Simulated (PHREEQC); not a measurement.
0.49 g of hydrous ferric oxide (600 m²/g; 0.2 weak and 0.005 strong sites per Fe, Dzombak-Morel constants, diffuse double layer) in 1 kg of water with 0.005 mol/kgw of an inert sodium salt, at 25 °C; the pH is set by adding NaOH or the inert anion's acid. Oxygen is held at 0.21 atm. No CO2 enters from the air. No solid was allowed to form.

Base run: PHREEQC, ion-association model, wateq4f.dat. Each further column changes one thing. The table gives surface potential ψ (mV).

| pH | base | background salt from 0.005 to 0.0005 mol/kgw | oxide from 0.49 to 2.5 g/kgw | 0.00015 mol/kgw NaAsO2 added |
|---|---|---|---|---|
| 4 | 193 | 214 | ___ | 189 |
| 4.38 | 181 | 200 | ___ | 178 |
| 5.12 | 153 | 166 | 152 | 151 |
| 5.5 | 137 | 147 | ___ | 135 |
| 6.25 | 101 | 107 | 101 | 100 |
| 6.62 | 82 | 86 | 82 | ___ |
| 7.38 | 41 | 42 | 41 | 41 |
| 7.75 | 20 | ___ | 20 | 20 |
| 8.5 | -22 | -23 | -22 | -22 |
| 8.88 | -43 | -45 | -43 | -43 |
| 9.62 | -83 | -87 | -83 | ___ |
| 10 | -103 | -108 | -103 | -102 |

Problem. Some entries are withheld; supply them.

Solution. 
- 4, oxide from 0.49 to 2.5 g/kgw: 191
- 4.38, oxide from 0.49 to 2.5 g/kgw: 179
- 5.5, oxide from 0.49 to 2.5 g/kgw: 136
- 6.62, 0.00015 mol/kgw NaAsO2 added: 81
- 7.75, background salt from 0.005 to 0.0005 mol/kgw: 21
- 9.62, 0.00015 mol/kgw NaAsO2 added: -82
